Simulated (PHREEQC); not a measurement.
Solution (30 °C): 0.001 mol/kgw H3PO4, 0.0039 mol/kgw NaOH and 3.3e-06 mol/kgw H4SiO4. It is in equilibrium with CO2 at log p = -1 (atm). Otherwise closed; pH follows from the charge balance.

Equilibrium calculation in PHREEQC: ion-association model, wateq4f.dat.

Each row changes one thing in this solution. No solid was allowed to form.

| case | pH | ionic strength (mol/kgw) | HCO3- (mol/kgw) | H2PO4- (mol/kgw) | HPO4-2 (mol/kgw) | NaHCO3 (mol/kgw) | SI of Quartz (SiO2) |
|---|---|---|---|---|---|---|---|
| as made | 6.26 | 0.00402 | 0.00277 | 0.000873 | 0.000126 | 5.29e-6 | -1.57 |
| NaOH replaced by NaBr at the same molality | 3.08 | 0.00479 | 1.81e-6 | 0.000892 | 8.51e-8 | 3.42e-9 | -1.57 |
| diluted 100-fold with water | 4.59 | 6.50e-5 | 5.50e-5 | 9.94e-6 | 2.53e-8 | 1.18e-9 | -3.57 |
| H4SiO4 from 3.3e-06 to 3.3e-07 mol/kgw | 6.26 | 0.00402 | 0.00277 | 0.000873 | 0.000126 | 5.29e-6 | -2.57 |
| NaOH replaced by Na2HPO4 at the same molality | 6.18 | 0.00834 | 0.00233 | 0.00434 | 0.000556 | 8.44e-6 | -1.57 |
| 0.0042 mol/kgw KHCO3 added | 6.64 | 0.00836 | 0.00681 | 0.000725 | 0.000272 | 1.23e-5 | -1.57 |
| NaOH replaced by NaF at the same molality | 3.77 | 0.00407 | 8.95e-6 | 0.000976 | 4.56e-7 | 1.71e-8 | -1.77 |
| NaOH from 0.0039 to 0.00585 mol/kgw | 6.48 | 0.00604 | 0.00464 | 0.000800 | 0.000199 | 1.29e-5 | -1.57 |
| 6.4e-05 mol/kgw HI added | 6.26 | 0.00402 | 0.00271 | 0.000876 | 0.000124 | 5.17e-6 | -1.57 |

H3PO4, which wateq4f.dat lacks, is added to it with the constant of phreeqc.dat.
